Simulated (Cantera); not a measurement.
Standard-state values (1 bar) from the NASA 1993 polynomials, evaluated with Cantera. Values are per mole of reaction as written; species without (g) are pure solids or liquids, kept so even where they would boil at 1 bar.

CO2(g) + 2 Cu2O ⇌ 4 CuO + C, with ΔH° = 110.7 kJ and ΔS° = -222.3 J/K at 300 K.

Question: How far is the shortcut ΔG° ≈ ΔH°(300 K) − T·ΔS°(300 K) from the full temperature-dependent value at 825, 925, 1025, 1125, 1225, 1325 K?

Answer: 
```
T (K)  shortcut (kJ)  full (kJ)  difference (kJ)  difference in log10 K
-----  -------------  ---------  ---------------  ---------------------
825            294.1      287.2              6.9                  -0.44
925            316.3      306.8              9.5                  -0.54
1025           338.5      326.2             12.3                  -0.63
1125           360.8      345.4             15.4                  -0.72
1225           383.0      364.3             18.7                  -0.80
1325           405.2      383.0             22.2                  -0.87
```
The shortcut ignores the heat-capacity change of the reaction.
